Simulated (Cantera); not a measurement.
An isothermal, constant-pressure homogeneous reactor starts with 0.415 % C2H4, 3.09 % O2, 96.5 % N2, equivalence ratio 0.40, at 1448 K and 1.48 atm.

Cantera simulation using GRI-Mech 3.0 (53 species, 325 reactions); the numbers are that mechanism's predictions, not measurements. GRI-Mech 3.0 was tuned for natural gas; its chemistry of ethylene as a main component is partial and can be far from experiment.

x: mole fraction; the columns are a selection and need not sum to one.

```json
[
 {"t (s)": "5.00e-6", "x C2H4": "0.00415", "x O2": "0.0309", "x H2O": "2.30e-11", "x H2": "9.89e-8", "x NO2": "<1e-12", "x CO": "1.06e-10"},
 {"t (s)": "2.30e-5", "x C2H4": "0.00415", "x O2": "0.0309", "x H2O": "2.40e-9", "x H2": "4.57e-7", "x NO2": "<1e-12", "x CO": "4.67e-9"},
 {"t (s)": "0.000106", "x C2H4": "0.00399", "x O2": "0.0307", "x H2O": "4.87e-5", "x H2": "3.74e-5", "x NO2": "<1e-12", "x CO": "7.38e-5"},
 {"t (s)": "0.000486", "x C2H4": "<1e-12", "x O2": "0.0198", "x H2O": "0.00763", "x H2": "0.000205", "x NO2": "1.74e-9", "x CO": "0.00373"},
 {"t (s)": "0.00224", "x C2H4": "<1e-12", "x O2": "0.0186", "x H2O": "0.00816", "x H2": "3.52e-5", "x NO2": "6.95e-9", "x CO": "0.000597"},
 {"t (s)": "0.0103", "x C2H4": "<1e-12", "x O2": "0.0184", "x H2O": "0.00827", "x H2": "(withheld)", "x NO2": "(withheld)", "x CO": "(withheld)"},
 {"t (s)": "0.0473", "x C2H4": "<1e-12", "x O2": "0.0184", "x H2O": "0.00829", "x H2": "2.26e-7", "x NO2": "1.04e-8", "x CO": "1.69e-6"},
 {"t (s)": "0.217", "x C2H4": "<1e-12", "x O2": "0.0184", "x H2O": "0.00829", "x H2": "5.20e-8", "x NO2": "5.78e-9", "x CO": "1.35e-7"},
 {"t (s)": "1.00", "x C2H4": "<1e-12", "x O2": "0.0184", "x H2O": "0.00830", "x H2": "(withheld)", "x NO2": "5.59e-9", "x CO": "(withheld)"}
]
```

Fill in the missing entries.


- 0.0103, x H2: 2.78e-6
- 0.0103, x NO2: 1.65e-8
- 0.0103, x CO: 4.21e-5
- 1.00, x H2: 4.62e-8
- 1.00, x CO: 1.10e-7
